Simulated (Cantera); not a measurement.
Input (Python, Cantera):

```python
import numpy as np
import cantera as ct

gas = ct.Solution("gri30.yaml")
gas.TPX = 450, 52000, {'C2H6': 1, 'O2': 1.94, 'N2': 8.17}
inlet = ct.Reservoir(gas, clone=True)
gas.equilibrate("HP")  # start burning
reactor = ct.IdealGasConstPressureReactor(gas, energy="on", clone=False)
exhaust = ct.Reservoir(gas, clone=True)
tau = [0.075, 0.039, 0.02, 0.01, 0.0053, 0.0027, 0.0014, 0.00072, 0.00037, 0.00019, 9.8e-05, 5.1e-05][0]
for a, b in ((inlet, reactor), (reactor, exhaust)):
    ct.MassFlowController(a, b, mdot=lambda t: reactor.mass / tau)
net = ct.ReactorNet([reactor])
show = ['C2H6', 'O2', 'C2H4', 'CH2O', 'CH4']

rows = []
print(f"{'tau/s':>10s}{'T/K':>9s}" + "".join(f"{s:>11s}" for s in show))
for tau in [0.075, 0.039, 0.02, 0.01, 0.0053, 0.0027, 0.0014, 0.00072, 0.00037, 0.00019, 9.8e-05, 5.1e-05]:
    net.initial_time = 0.0
    net.advance(30 * tau)
    before = gas.X
    net.advance(40 * tau)
    drift = np.max(np.abs(gas.X - before) / (gas.X + 1e-9))
    rows.append([gas.T, *gas[show].X, drift])
    print(f"{tau:10.3e}{gas.T:9.1f}" + "".join(f"{x:11.3e}" for x in gas[show].X))
```

Result:

```
     tau/s      T/K       C2H6         O2       C2H4       CH2O        CH4
 7.500e-02   1795.5  2.007e-05  6.735e-04  9.676e-05  7.969e-06  3.279e-03
 3.900e-02   1791.8  3.328e-05  1.034e-03  1.456e-04  1.185e-05  3.397e-03
 2.000e-02   1785.4  5.629e-05  1.617e-03  2.240e-04  1.795e-05  3.564e-03
 1.000e-02   1774.0  1.002e-04  2.636e-03  3.621e-04  2.821e-05  3.858e-03
 5.300e-03   1755.9  1.801e-04  4.307e-03  5.962e-04  4.420e-05  4.341e-03
 2.700e-03   1716.9  3.911e-04  8.054e-03  1.168e-03  7.817e-05  5.395e-03
 1.400e-03    450.0  9.001e-02  1.746e-01  1.197e-17  1.506e-18  7.841e-18
 7.200e-04    450.0  9.001e-02  1.746e-01  7.423e-20  9.339e-21  4.863e-20
 3.700e-04    450.0  9.001e-02  1.746e-01  4.689e-21  5.899e-22  3.072e-21
 1.900e-04    450.0  9.001e-02  1.746e-01  2.962e-22  3.726e-23  1.940e-22
 9.800e-05    450.0  9.001e-02  1.746e-01  1.871e-23  2.354e-24  1.226e-23
 5.100e-05    450.0  9.001e-02  1.746e-01  1.182e-24  1.487e-25  7.742e-25
```

Cantera simulation using GRI-Mech 3.0 (53 species, 325 reactions); the numbers are that mechanism's predictions, not measurements.
